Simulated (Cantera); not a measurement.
What does this Cantera script print?

```python
import numpy as np
import cantera as ct

gas_names = """
    C CCL CCLF3 CCL2 CCL2F2 CCL3 CCL3F CCL4 CF CF2 CF3 CF4 CH CHCL CHCLF2 CHCL2F CHCL3 CHF3 CH2 CH2CLF
    CH2CL2 CH2F2 CH3 CH3CL CH3F CH4 C2 C2CL2 C2CL4 C2CL6 C2F2 C2F4 C2H C2HCL C2HF C2H2,acetylene
    C2H2,vinylidene C2H3,vinyl C2H4 C2H5 C2H6 C3 C3H3,propargyl C3H4,allene C3H4,propyne C3H4,cyclo-
    C3H5,allyl C3H6,propylene C3H6,cyclo- C3H7,n-propyl C3H7,i-propyl C3H8 C4 C4H2 C4H4,1,3-cyclo-
    C4H6,butadiene C4H6,2-butyne C4H6,cyclo- C4H8,1-butene C4H8,cis2-buten C4H8,tr2-butene
    C4H8,isobutene C4H8,cyclo- C4H9,n-butyl C4H9,i-butyl C4H9,s-butyl C4H9,t-butyl C4H10,isobutane
    C4H10,n-butane C5 C5H6,1,3cyclo- C5H8,cyclo- C5H10,1-pentene C5H10,cyclo- C5H11,pentyl
    C5H11,t-pentyl C5H12,n-pentane C5H12,i-pentane CH3C(CH3)2CH3 C6H2 C6H5,phenyl C6H6 C6H10,cyclo-
    C6H12,1-hexene C6H12,cyclo- C6H13,n-hexyl C7H7,benzyl C7H8 C7H14,1-heptene C7H15,n-heptyl
    C7H16,n-heptane C8H8,styrene C8H10,ethylbenz C8H16,1-octene C8H17,n-octyl C8H18,isooctane
    C8H18,n-octane C9H19,n-nonyl C10H8,naphthale C10H21,n-decyl C12H9,o-bipheny C12H10,bipheny CL CLF
    CLF3 CL2 F F2 H HCL HF H2 H2F2 H3F3 H4F4 H5F5 H6F6 H7F7
""".split()
cond_names = """
    C(gr) C6H6(L) C7H8(L) C8H18(L),n-octa
""".split()


def load(file, names, dense=False):
    # The tables refer to 1 bar. Condensed volumes are neglected.
    table = {s.name: s for s in ct.Species.list_from_file(file)}
    out = []
    for n in names:
        d = dict(table[n].input_data)
        d["thermo"] = dict(d["thermo"], **{"reference-pressure": 1e5})
        if dense:
            d["equation-of-state"] = {"model": "constant-volume", "density": "1e6 g/cm^3"}
        out.append(ct.Species.from_dict(d))
    return out


gas = ct.Solution(thermo="ideal-gas", species=load("nasa_gas.yaml", gas_names))
cond = {s.name: ct.Solution(thermo="fixed-stoichiometry", species=[s], name=s.name)
        for s in load("nasa_condensed.yaml", cond_names, dense=True)}
atoms = {
    'CH3Cl': {'C': 1, 'H': 3, 'CL': 1},
    'F2': {'F': 2},
    'H2': {'H': 2},
}
top_T = {'C(gr)': 4500}  # K; cautious upper limits of use, not melting points


def equilibrate(T, P, feed):
    n = {}
    for name, mol in feed.items():
        for a, k in atoms[name].items():
            n[a] = n.get(a, 0.0) + k * mol
    gas.TPX = T, P, n
    mass = sum(n.values()) * gas.mean_molecular_weight
    gas.equilibrate("TP")
    valid = [c for c in cond.values() if c.min_temp <= T <= top_T.get(c.name, c.max_temp)]
    mix = ct.Mixture([(gas, mass / gas.mean_molecular_weight)] + [(c, 0.0) for c in valid])
    mix.T, mix.P = T, P
    mix.equilibrate("TP", solver="vcs", rtol=1e-11, max_steps=5000)
    return mix


results = []
feed = {'CH3Cl': 1, 'F2': 0.53, 'H2': 2.7}  # mol
T = 2050  # K
for P in [1, 10, 100, 1000, 10000, 100000]:
    mix = equilibrate(T, P, feed)
    results.append((T, P, feed, dict(zip(mix.species_names, mix.species_moles))))

top = {s: max(r[3][s] / sum(r[3][g] for g in gas_names) for r in results) for s in gas_names}
cols = sorted((s for s in top if top[s] > 0.001), key=lambda s: -top[s])[:9]
seen = [c for c in cond_names if any(r[3].get(c, 0) > 1e-12 for r in results)]
print("log10 of partial pressures in bar; condensed amounts in mol")
print(f"{'P/Pa':>10s}" + "".join(f"{s[:9]:>10s}" for s in cols + seen))
for T, P, feed, n in results:
    ng = sum(n[g] for g in gas_names)
    print(f"{P:10.4g}" + "".join(f"{np.log10(max(n[s] / ng * P / 1e5, 1e-99)):10.3f}" for s in cols)
          + "".join(f"{n.get(c, 0):10.4g}" for c in seen))
```

It prints:

```
log10 of partial pressures in bar; condensed amounts in mol
      P/Pa        H2         H        HF       HCL        CL     C(gr)
         1    -5.519    -5.404    -5.809    -6.127    -6.143    0.9952
        10    -4.314    -4.801    -4.737    -4.856    -5.474     0.994
       100    -3.248    -4.268    -3.708    -3.763    -4.914    0.9935
      1000    -2.227    -3.758    -2.698    -2.733    -4.394    0.9933
     1e+04    -1.221    -3.255    -1.695    -1.723    -3.887    0.9932
     1e+05    -0.219    -2.754    -0.694    -0.720    -3.385    0.9925
```

Cantera equilibrium calculation (NASA polynomials, part measured and part estimated; ideal gas, pure solids and liquids).
